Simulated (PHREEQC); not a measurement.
Part of a PHREEQC output (ion-association model, wateq4f.dat) (species under 1e-09 mol/kgw left out):

```
Initial solution 1.

-----------------------------Solution composition------------------------------

	Elements           Molality       Moles

	Cl                3.400e-03   3.400e-03
	Mn(2)             2.500e-01   2.500e-01
	Na                3.200e-03   3.200e-03
	S(6)              2.500e-01   2.500e-01
	Zn                1.000e-04   1.000e-04

----------------------------Description of solution----------------------------

                                       pH  =   5.795      Charge balance
                                       pe  =   4.000
                        Activity of water  =   0.994
                 Ionic strength (mol/kgw)  =   3.773e-01
                       Mass of water (kg)  =   1.000e+00
                 Total alkalinity (eq/kg)  =   1.376e-17
                       Temperature (°C)  =  75.00
                  Electrical balance (eq)  =  -5.550e-15
 Percent error, 100*(Cat-|An|)/(Cat+|An|)  =  -0.00
                               Iterations  =  16
                                  Total H  = 1.110125e+02
                                  Total O  = 5.650623e+01

----------------------------Distribution of species----------------------------

                                               Log       Log       Log    mole V
   Species          Molality    Activity  Molality  Activity     Gamma  cm³/mol

   H+              2.116e-06   1.601e-06    -5.674    -5.795    -0.121      0.00
   OH-             1.924e-07   1.211e-07    -6.716    -6.917    -0.201     (0)
   H2O             5.551e+01   9.941e-01     1.744    -0.003     0.000     18.48
Cl            3.400e-03
   Cl-             3.128e-03   1.995e-03    -2.505    -2.700    -0.195     (0)
   MnCl+           2.710e-04   1.831e-04    -3.567    -3.737    -0.170     (0)
   ZnCl+           4.376e-07   2.828e-07    -6.359    -6.549    -0.190     (0)
   MnCl2           1.462e-07   1.594e-07    -6.835    -6.797     0.038     (0)
Mn(2)         2.500e-01
   MnSO4           1.562e-01   1.703e-01    -0.806    -0.769     0.038     (0)
   Mn+2            9.355e-02   2.253e-02    -1.029    -1.647    -0.618     (0)
   MnCl+           2.710e-04   1.831e-04    -3.567    -3.737    -0.170     (0)
   MnOH+           1.745e-05   1.179e-05    -4.758    -4.929    -0.170     (0)
   MnCl2           1.462e-07   1.594e-07    -6.835    -6.797     0.038     (0)
Na            3.200e-03
   Na+             2.846e-03   1.963e-03    -2.546    -2.707    -0.161     (0)
   NaSO4-          3.535e-04   2.425e-04    -3.452    -3.615    -0.164     (0)
S(6)          2.500e-01
   MnSO4           1.562e-01   1.703e-01    -0.806    -0.769     0.038     (0)
   SO4-2           9.339e-02   1.879e-02    -1.030    -1.726    -0.696     (0)
   NaSO4-          3.535e-04   2.425e-04    -3.452    -3.615    -0.164     (0)
   ZnSO4           4.474e-05   4.881e-05    -4.349    -4.312     0.038     (0)
   Zn(SO4)2-2      2.152e-05   5.360e-06    -4.667    -5.271    -0.604     (0)
   HSO4-           1.572e-05   1.040e-05    -4.803    -4.983    -0.179     (0)
Zn            1.000e-04
   ZnSO4           4.474e-05   4.881e-05    -4.349    -4.312     0.038     (0)
   Zn+2            3.310e-05   7.970e-06    -4.480    -5.099    -0.618     (0)
   Zn(SO4)2-2      2.152e-05   5.360e-06    -4.667    -5.271    -0.604     (0)
   ZnCl+           4.376e-07   2.828e-07    -6.359    -6.549    -0.190     (0)
   ZnOH+           1.976e-07   1.396e-07    -6.704    -6.855    -0.151     (0)

------------------------------Saturation indices-------------------------------

  Phase               SI** log IAP   log K(348 K,   1 atm)

  Bianchite        -5.06     -6.84   -1.78  ZnSO4:6H2O
  Birnessite      -14.07     29.53   43.60  MnO2
  Goslarite        -5.23     -6.84   -1.61  ZnSO4:7H2O
  H2(g)           -19.59    -22.93   -3.34  H2
  H2O(g)           -0.40     -0.00    0.40  H2O
  Halite           -7.09     -5.41    1.68  NaCl
  Hausmannite      -1.02     49.41   50.44  Mn3O4
  Manganite        -5.61     19.73   25.34  MnOOH
  Mirabilite       -8.05     -7.17    0.88  Na2SO4:10H2O
  MnCl2:4H2O      -11.60     -7.06    4.54  MnCl2:4H2O
  MnSO4            -4.41     -3.37    1.04  MnSO4
  Nsutite         -13.03     29.53   42.56  MnO2
  O2(g)           -29.62    -32.71   -3.10  O2
  Pyrochroite      -5.26      9.94   15.20  Mn(OH)2
  Pyrolusite       -5.00     29.53   34.53  MnO2
  Thenardite       -6.90     -7.14   -0.24  Na2SO4
  Zincite(c)       -2.35      6.49    8.84  ZnO
  Zincosite        -7.81     -6.82    0.99  ZnSO4
  Zn(OH)2-a        -5.96      6.49   12.45  Zn(OH)2
  Zn(OH)2-b        -5.26      6.49   11.75  Zn(OH)2
  Zn(OH)2-c        -5.71      6.49   12.20  Zn(OH)2
  Zn(OH)2-e        -5.01      6.49   11.50  Zn(OH)2
  Zn(OH)2-g        -5.22      6.49   11.71  Zn(OH)2
  Zn2(OH)2SO4      -7.84     -0.34    7.50  Zn2(OH)2SO4
  Zn2(OH)3Cl      -10.72      4.48   15.20  Zn2(OH)3Cl
  Zn3O(SO4)2      -19.65     -7.16   12.49  ZnO:2ZnSO4
  Zn4(OH)6SO4     -15.76     12.64   28.40  Zn4(OH)6SO4
  Zn5(OH)8Cl2     -23.05     15.45   38.50  Zn5(OH)8Cl2
  ZnCl2           -15.69    -10.50    5.19  ZnCl2
  ZnMetal         -34.98    -13.10   21.89  Zn
  ZnO(a)           -4.82      6.49   11.31  ZnO
  ZnSO4:H2O        -5.14     -6.83   -1.69  ZnSO4:H2O

**For a gas, SI = log10(fugacity). Fugacity = pressure * phi / 1 atm.
  For ideal gases, phi = 1.
```

Question: What share of the Cl does its main species hold, and what mean charge does dissolved Cl carry?

Answer: Cl- holds 92 % of the Cl; over all its species the charge per Cl is -0.84.

This is a speciation only: nothing precipitates in the calculation. Away from 25 °C the constants follow the database's enthalpies or fits; those with neither stay at their 25 °C values. Rows of some solids may be left out of the saturation table. The pe isn't typed and stays at its default of 4, so the indices of metals, sulfur and redox gases mean little. Solids whose constants lack an enthalpy keep their 25 °C log K in the table.
